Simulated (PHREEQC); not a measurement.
PHREEQC input (ion-association model, wateq4f.dat):

```
SOLUTION 1
  temp 25
  units mmol/kgw
  pH 7 charge
  B 1.5
  F 6
  Cl 0.102
  Fe(3) 0.034
END
```

Output (species under 1e-10 mol/kgw left out):

```
Initial solution 1.

-----------------------------Solution composition------------------------------

	Elements           Molality       Moles

	B                 1.500e-03   1.500e-03
	Cl                1.020e-04   1.020e-04
	F                 6.000e-03   6.000e-03
	Fe(3)             3.400e-05   3.400e-05

----------------------------Description of solution----------------------------

                                       pH  =   2.775      Charge balance
                                       pe  =   4.000
                        Activity of water  =   1.000
                 Ionic strength (mol/kgw)  =   1.770e-03
                       Mass of water (kg)  =   1.000e+00
                 Total alkalinity (eq/kg)  =  -6.068e-03
                       Temperature (°C)  =  25.00
                  Electrical balance (eq)  =   3.709e-14
 Percent error, 100*(Cat-|An|)/(Cat+|An|)  =   0.00
                               Iterations  =  13
                                  Total H  = 1.110192e+02
                                  Total O  = 5.550883e+01

----------------------------Distribution of species----------------------------

                                               Log       Log       Log    mole V
   Species          Molality    Activity  Molality  Activity     Gamma  cm³/mol

   H+              1.755e-03   1.680e-03    -2.756    -2.775    -0.019      0.00
   H2O             5.551e+01   9.999e-01     1.744    -0.000     0.000     18.07
B             1.500e-03
   H3BO3           8.073e-04   8.076e-04    -3.093    -3.093     0.000     (0)
   BF4-            5.532e-04   5.274e-04    -3.257    -3.278    -0.021     (0)
   BF3OH-          8.766e-05   8.357e-05    -4.057    -4.078    -0.021     (0)
   BF2(OH)2-       5.161e-05   4.921e-05    -4.287    -4.308    -0.021     (0)
   BF(OH)3-        3.110e-07   2.965e-07    -6.507    -6.528    -0.021     (0)
   H2BO3-          2.902e-10   2.767e-10    -9.537    -9.558    -0.021     (0)
Cl            1.020e-04
   Cl-             1.020e-04   9.731e-05    -3.991    -4.012    -0.020     (0)
F             6.000e-03
   HF              2.322e-03   2.323e-03    -2.634    -2.634     0.000     (0)
   F-              9.666e-04   9.221e-04    -3.015    -3.035    -0.020     (0)
   BF4-            5.532e-04   5.274e-04    -3.257    -3.278    -0.021     (0)
   BF3OH-          8.766e-05   8.357e-05    -4.057    -4.078    -0.021     (0)
   BF2(OH)2-       5.161e-05   4.921e-05    -4.287    -4.308    -0.021     (0)
   FeF3            1.955e-05   1.955e-05    -4.709    -4.709     0.000     (0)
   H2F2            1.405e-05   1.406e-05    -4.852    -4.852     0.000     (0)
   FeF2+           1.401e-05   1.338e-05    -4.853    -4.874    -0.020     (0)
   HF2-            8.615e-06   8.218e-06    -5.065    -5.085    -0.020     (0)
   FeF+2           4.385e-07   3.645e-07    -6.358    -6.438    -0.080     (0)
   BF(OH)3-        3.110e-07   2.965e-07    -6.507    -6.528    -0.021     (0)
Fe(3)         3.400e-05
   FeF3            1.955e-05   1.955e-05    -4.709    -4.709     0.000     (0)
   FeF2+           1.401e-05   1.338e-05    -4.853    -4.874    -0.020     (0)
   FeF+2           4.385e-07   3.645e-07    -6.358    -6.438    -0.080     (0)
   FeOH+2          1.153e-09   9.586e-10    -8.938    -9.018    -0.080     (0)
   Fe+3            3.704e-10   2.494e-10    -9.431    -9.603    -0.172     (0)
   Fe(OH)2+        1.979e-10   1.890e-10    -9.704    -9.724    -0.020     (0)

------------------------------Saturation indices-------------------------------

  Phase               SI** log IAP   log K(298 K,   1 atm)

  Fe(OH)2.7Cl.3    -0.27     -3.31   -3.04  Fe(OH)2.7Cl0.3
  Fe(OH)3(a)       -6.17     -1.28    4.89  Fe(OH)3
  Goethite         -0.28     -1.28   -1.00  FeOOH
  H2(g)           -13.55    -16.70   -3.15  H2
  H2O(g)           -1.51     -0.00    1.51  H2O
  Hematite          1.45     -2.56   -4.01  Fe2O3
  Maghemite        -8.94     -2.56    6.39  Fe2O3
  O2(g)           -56.09    -58.98   -2.89  O2

**For a gas, SI = log10(fugacity). Fugacity = pressure * phi / 1 atm.
  For ideal gases, phi = 1.
```

Precipitation was switched off in this run. The solution is supersaturated, for example in Hematite (slow to form), so a real one may precipitate; this is no full list. Real BF4- forms and hydrolyses slowly; the run takes it at equilibrium. Fluoro complexes past AlF4- and FeF3 are missing from the database. Rows of some solids may be left out of the saturation table. The pe isn't typed and stays at its default of 4, so the indices of metals, sulfur and redox gases mean little.
